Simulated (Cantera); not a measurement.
Feed: 1 mol Si₃N₄, 0.11 mol CO₂, 1.6 mol N₂, held at 2.70 mbar.

Method: chemical equilibrium by Gibbs-energy minimisation in Cantera with the NASA 1993 tables (ideal gas, pure condensed phases). Candidate condensed phases: C, Si, SiC, SiO₂, Si₂N₂O, Si₃N₄; 34 gas species. Mutual solubility and eutectic melting of coexisting phases are not modelled. The tables' values for SiN are old estimates; treat these amounts as uncertain. Kinetics and transport are ignored. All values below are at 1800 K.

Base state: N₂ 0.941, SiO 0.0521, CO 0.00544, Si 0.00118, Si₂N 4.22e-5, SiN 2.63e-5, Si₂C 1.25e-5 (mole fractions); condensed: Si(l) + SiC(s).

Task: What changes in the equilibrium state with this change: Si₃N₄ replaced by SiC?

Result: 
| species | before | after |
|---|---|---|
| N₂ | 0.941 | 0.879 |
| CO | 0.00544 | 0.0908 |
| SiO | 0.0521 | 0.0301 |
| Si₂N | 4.22e-5 | 1.41e-6 |
| SiN | 2.63e-5 | 4.72e-6 |
| Si | 0.00118 | 0.000219 |
| Si₂C | 1.25e-5 | 2.32e-6 |
| Si(l), mol | 2.71 | 0 |
| SiC(s), mol | 0.0892 | 0.945 |
